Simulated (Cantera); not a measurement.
Cantera run:

```python
import numpy as np
import cantera as ct

gas_names = """
    H TiCL4 N2 TiCL3
""".split()
cond_names = """
    NH4CL(a) NH4CL(b)
""".split()


# ... load() reads the species with a 1 bar reference pressure and builds the phases ...
species = {s.name: s for s in load("nasa_gas.yaml", gas_names) + load("nasa_condensed.yaml", cond_names)}
# Each term lists the table entries of one substance; the one whose range holds T is used.
reactions = {
    '8 H(g) + 2 TiCl4(g) + N2(g) = 2 NH4Cl + 2 TiCl3(g)':
        [(-8, ['H']), (-2, ['TiCL4']), (-1, ['N2']), (2, ['NH4CL(a)', 'NH4CL(b)']), (2, ['TiCL3'])],
}


def pick(names, T):
    return next(species[n] for n in names if species[n].thermo.min_temp <= T <= species[n].thermo.max_temp)


results = []
for label, terms in reactions.items():
    print(label)
    print("     T/K   dH/kJ  dS/(J/K)   dG/kJ   log10 K")
    for T in [300, 475, 500, 525, 550, 575, 600, 625, 650, 675, 700, 725]:
        used = [(nu, pick(names, T)) for nu, names in terms]
        dH = sum(nu * s.thermo.h(T) for nu, s in used) / 1e6
        dS = sum(nu * s.thermo.s(T) for nu, s in used) / 1e3
        dG = dH - T * dS / 1e3
        logK = -dG * 1e6 / (ct.gas_constant * T * np.log(10))
        results.append((label, T, dH, dS, dG, logK, [s.name for _, s in used]))
        print(f"{T:8g} {dH:8.1f} {dS:8.1f} {dG:8.1f} {logK:8.2f}")
```

Output:

```
8 H(g) + 2 TiCl4(g) + N2(g) = 2 NH4Cl + 2 TiCl3(g)
     T/K   dH/kJ  dS/(J/K)   dG/kJ   log10 K
     300  -1925.5   -995.9  -1626.8   283.24
     475  -1925.1   -998.9  -1450.6   159.52
     500  -1926.6  -1002.0  -1425.6   148.93
     525  -1928.0  -1004.7  -1400.5   139.34
     550  -1929.2  -1007.0  -1375.4   130.62
     575  -1930.3  -1008.9  -1350.2   122.65
     600  -1931.2  -1010.5  -1324.9   115.34
     625  -1932.1  -1011.8  -1299.7   108.62
     650  -1932.7  -1012.9  -1274.4   102.41
     675  -1933.3  -1013.7  -1249.0    96.65
     700  -1933.7  -1014.3  -1223.7    91.31
     725  -1934.0  -1014.7  -1198.3    86.33
```

Standard-state values (1 bar) from the NASA 1993 polynomials, evaluated with Cantera. Condensed species are held in their standard states even where they would react or evaporate.
